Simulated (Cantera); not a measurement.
## Adiabatic ignition

An adiabatic, constant-pressure homogeneous reactor starts with 5.52 % CH4, 1.65 % C2H6, 19.1 % O2, 71.7 % N2, 1.99 % H2O, equivalence ratio 0.88, at 1598 K and 1.00 bar.

Detailed kinetics in Cantera: GRI-Mech 3.0 (53 species, 325 reactions).

| t (s) | T (K) | x CH4 | x C2H6 | x O2 | x HO2 | x H2O2 | x CH2O | x NO2 |
|---|---|---|---|---|---|---|---|---|
| 4.00e-6 | 1596 | 0.0551 | 0.0163 | 0.191 | 5.67e-6 | 4.17e-8 | 7.45e-6 | <1e-12 |
| 9.16e-6 | 1594 | 0.0550 | 0.0160 | 0.191 | 3.48e-5 | 5.00e-7 | 5.41e-5 | <1e-12 |
| 2.10e-5 | 1593 | 0.0539 | 0.0142 | 0.190 | 0.000145 | 4.93e-6 | 0.000572 | <1e-12 |
| 4.80e-5 | 1663 | 0.0432 | 0.00578 | 0.174 | 0.000467 | 2.49e-5 | 0.00358 | 4.55e-11 |
| 0.000110 | 2460 | <1e-12 | <1e-12 | 0.0422 | 6.00e-6 | 1.68e-7 | 1.83e-10 | 1.63e-8 |
| 0.000252 | 2659 | <1e-12 | <1e-12 | 0.0381 | 6.79e-6 | 2.26e-7 | 1.63e-10 | 1.63e-7 |
| 0.000577 | 2728 | <1e-12 | <1e-12 | 0.0358 | 7.82e-6 | 2.99e-7 | 1.62e-10 | 6.54e-7 |
| 0.00132 | 2727 | <1e-12 | <1e-12 | 0.0344 | 7.60e-6 | 2.96e-7 | 1.63e-10 | 1.55e-6 |
| 0.00303 | 2722 | <1e-12 | <1e-12 | 0.0327 | 7.25e-6 | 2.87e-7 | 1.64e-10 | 2.67e-6 |
| 0.00693 | 2720 | <1e-12 | <1e-12 | 0.0318 | 7.06e-6 | 2.82e-7 | 1.65e-10 | 3.26e-6 |
| 0.0159 | 2719 | <1e-12 | <1e-12 | 0.0317 | 7.05e-6 | 2.81e-7 | 1.65e-10 | 3.32e-6 |
| 0.0364 | 2719 | <1e-12 | <1e-12 | 0.0317 | 7.05e-6 | 2.81e-7 | 1.65e-10 | 3.32e-6 |
| 0.0833 | 2719 | <1e-12 | <1e-12 | 0.0317 | 7.05e-6 | 2.81e-7 | 1.65e-10 | 3.32e-6 |
| 0.191 | 2719 | <1e-12 | <1e-12 | 0.0317 | 7.05e-6 | 2.81e-7 | 1.65e-10 | 3.32e-6 |
| 0.437 | 2719 | <1e-12 | <1e-12 | 0.0317 | 7.05e-6 | 2.81e-7 | 1.65e-10 | 3.32e-6 |
| 1.00 | 2719 | <1e-12 | <1e-12 | 0.0317 | 7.05e-6 | 2.81e-7 | 1.65e-10 | 3.32e-6 |
x: mole fraction; the columns are a selection and need not sum to one.

```json
{
  "time_of_steepest_temperature_rise": "69.8 µs",
  "temperature at 1.00 s": "2719 K",
  "equilibrium_temperature": "2719 K",
  "x(CH4) at 1.00 s": "<1e-12 (gas-phase equilibrium <1e-12)",
  "x(C2H6) at 1.00 s": "<1e-12 (gas-phase equilibrium <1e-12)",
  "x(O2) at 1.00 s": "0.0317 (gas-phase equilibrium 0.0317)"
}
```
